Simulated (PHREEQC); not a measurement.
Part of a PHREEQC output (ion-association model, wateq4f.dat) (species under 1e-09 mol/kgw left out):

```
Initial solution 1.

-----------------------------Solution composition------------------------------

	Elements           Molality       Moles

	Al                3.000e-02   3.000e-02
	C(4)              1.100e-03   1.100e-03
	Cu(2)             4.200e-03   4.200e-03
	K                 2.200e-03   2.200e-03
	N(5)              9.000e-02   9.000e-02
	S(6)              4.200e-03   4.200e-03

----------------------------Description of solution----------------------------

                                       pH  =   4.281      Charge balance
                                       pe  =   4.000
                        Activity of water  =   0.998
                 Ionic strength (mol/kgw)  =   1.719e-01
                       Mass of water (kg)  =   1.000e+00
                 Total alkalinity (eq/kg)  =   2.200e-03
                       Total CO2 (mol/kg)  =   1.100e-03
                       Temperature (°C)  =  25.00
                  Electrical balance (eq)  =  -5.213e-16
 Percent error, 100*(Cat-|An|)/(Cat+|An|)  =  -0.00
                               Iterations  =  12
                                  Total H  = 1.110148e+02
                                  Total O  = 5.579748e+01

----------------------------Distribution of species----------------------------

                                               Log       Log       Log    mole V
   Species          Molality    Activity  Molality  Activity     Gamma  cm³/mol

   H+              6.523e-05   5.242e-05    -4.186    -4.281    -0.095      0.00
   H2O             5.551e+01   9.978e-01     1.744    -0.001     0.000     18.07
Al            3.000e-02
   Al+3            2.452e-02   3.423e-03    -1.611    -2.466    -0.855     (0)
   AlSO4+          3.344e-03   2.473e-03    -2.476    -2.607    -0.131     (0)
   AlOH+2          1.988e-03   6.472e-04    -2.702    -3.189    -0.487     (0)
   Al(OH)2+        1.278e-04   9.656e-05    -3.893    -4.015    -0.122     (0)
   Al(SO4)2-       2.416e-05   1.786e-05    -4.617    -4.748    -0.131     (0)
   Al(OH)3         2.603e-07   2.708e-07    -6.584    -6.567     0.017     (0)
   AlHSO4+2        3.574e-08   1.149e-08    -7.447    -7.940    -0.493     (0)
   Al(OH)4-        1.314e-08   9.717e-09    -7.881    -8.012    -0.131     (0)
C(4)          1.100e-03
   CO2             1.078e-03   1.122e-03    -2.967    -2.950     0.017     (0)
   HCO3-           1.258e-05   9.500e-06    -4.900    -5.022    -0.122     (0)
   CuHCO3+         8.934e-06   6.728e-06    -5.049    -5.172    -0.123     (0)
   CuCO3           6.199e-08   6.450e-08    -7.208    -7.190     0.017     (0)
Cu(2)         4.200e-03
   Cu+2            4.127e-03   1.413e-03    -2.384    -2.850    -0.465     (0)
   CuSO4           6.335e-05   6.591e-05    -4.198    -4.181     0.017     (0)
   CuHCO3+         8.934e-06   6.728e-06    -5.049    -5.172    -0.123     (0)
   CuOH+           3.687e-07   2.690e-07    -6.433    -6.570    -0.137     (0)
   Cu2(OH)2+2      9.846e-08   3.166e-08    -7.007    -7.499    -0.493     (0)
   CuCO3           6.199e-08   6.450e-08    -7.208    -7.190     0.017     (0)
   Cu(OH)2         1.028e-08   1.070e-08    -7.988    -7.971     0.017     (0)
K             2.200e-03
   K+              2.197e-03   1.589e-03    -2.658    -2.799    -0.141     (0)
   KSO4-           3.377e-06   2.551e-06    -5.471    -5.593    -0.122     (0)
N(5)          9.000e-02
   NO3-            9.000e-02   6.370e-02    -1.046    -1.196    -0.150     (0)
S(6)          4.200e-03
   AlSO4+          3.344e-03   2.473e-03    -2.476    -2.607    -0.131     (0)
   SO4-2           7.394e-04   2.284e-04    -3.131    -3.641    -0.510     (0)
   CuSO4           6.335e-05   6.591e-05    -4.198    -4.181     0.017     (0)
   Al(SO4)2-       2.416e-05   1.786e-05    -4.617    -4.748    -0.131     (0)
   KSO4-           3.377e-06   2.551e-06    -5.471    -5.593    -0.122     (0)
   HSO4-           1.574e-06   1.164e-06    -5.803    -5.934    -0.131     (0)
   AlHSO4+2        3.574e-08   1.149e-08    -7.447    -7.940    -0.493     (0)

------------------------------Saturation indices-------------------------------

  Phase               SI** log IAP   log K(298 K,   1 atm)

  Al(OH)3(a)       -0.43     10.37   10.80  Al(OH)3
  AlumK            -7.39    -12.56   -5.17  KAl(SO4)2:12H2O
  Alunite           9.60      8.20   -1.40  KAl3(SO4)2(OH)6
  Antlerite        -3.36      4.93    8.29  Cu3(OH)4SO4
  Azurite          -5.22     -1.47    3.75  Cu3(OH)2(CO3)2
  Basaluminite      6.59     29.29   22.70  Al4(OH)10SO4
  Boehmite          1.79     10.37    8.58  AlOOH
  Brochantite      -4.70     10.64   15.34  Cu4(OH)6SO4
  Chalcanthite     -3.86     -6.50   -2.64  CuSO4:5H2O
  CO2(g)           -1.48     -2.95   -1.47  CO2
  Cu(OH)2          -2.93      5.71    8.64  Cu(OH)2
  Cu2(OH)3NO3      -3.30      5.94    9.24  Cu2(OH)3NO3
  CuCO3            -4.29    -13.92   -9.63  CuCO3
  CuOCuSO4        -12.31     -0.78   11.53  CuO:CuSO4
  CuSO4            -9.50     -6.49    3.01  CuSO4
  Diaspore          3.50     10.37    6.88  AlOOH
  Gibbsite          2.26     10.37    8.11  Al(OH)3
  H2(g)           -16.56    -19.71   -3.15  H2
  H2O(g)           -1.51     -0.00    1.51  H2O
  Jurbanite         1.40     -1.83   -3.23  AlOHSO4
  Langite          -6.15     10.64   16.79  Cu4(OH)6SO4:H2O
  Malachite        -3.03      2.12    5.15  Cu2(OH)2CO3
  O2(g)           -50.07    -52.96   -2.89  O2
  Tenorite         -1.91      5.71    7.62  CuO

**For a gas, SI = log10(fugacity). Fugacity = pressure * phi / 1 atm.
  For ideal gases, phi = 1.
```

Task: What share of the S does its main species hold, and what mean charge does dissolved S carry?

Result: AlSO4+ holds 80 % of the S; over all its species the charge per S is 0.44.

This is a speciation only: nothing precipitates in the calculation. Examples of supersaturated solids here: Basaluminite, Boehmite (slow to form). Others may be too. Rows of some solids may be left out of the saturation table. The pe isn't typed and stays at its default of 4, so the indices of metals, sulfur and redox gases mean little.
